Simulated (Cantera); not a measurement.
A perfectly stirred reactor is fed with C₂H₆ : O₂ : N₂ = 1 : 2.19 : 8.22 (molar parts), equivalence ratio 1.6, at 3750 Torr; it is adiabatic with a 600 K inlet, and is followed from long to short residence time, starting on the burning branch (τ in s: 0.045, 0.016, 0.006, 0.0022, 0.00081, 0.0003, 0.00011, 4e-05, 1.5e-05, 5.4e-06).

Detailed kinetics in Cantera: GRI-Mech 3.0 (53 species, 325 reactions).

Q: What does this change do: pressure from 3750 Torr to 5550 Torr?

A: 
| quantity | before | after |
|---|---|---|
| blow-out, bracketed by the residence times tried | burning at 0.110 ms, out at 40.0 µs | burning at 0.110 ms, out at 40.0 µs |
| x(C₂H₆) at τ = 45.0 ms | 8.51e-7 | 7.28e-7 |
| x(O₂) at τ = 45.0 ms | 8.20e-5 | 6.87e-5 |
| x(OH) at τ = 45.0 ms | 0.000115 | 9.02e-5 |
| x(HO₂) at τ = 45.0 ms | 2.71e-8 | 2.61e-8 |
| x(CO₂) at τ = 45.0 ms | 0.0386 | 0.0386 |
| x(C₂H₆) at τ = 0.300 ms | 0.000113 | 0.000102 |
| x(O₂) at τ = 0.300 ms | 0.00491 | 0.00460 |
| x(OH) at τ = 0.300 ms | 0.000352 | 0.000262 |
| x(HO₂) at τ = 0.300 ms | 3.53e-6 | 3.44e-6 |
| x(CO₂) at τ = 0.300 ms | 0.0389 | 0.0402 |
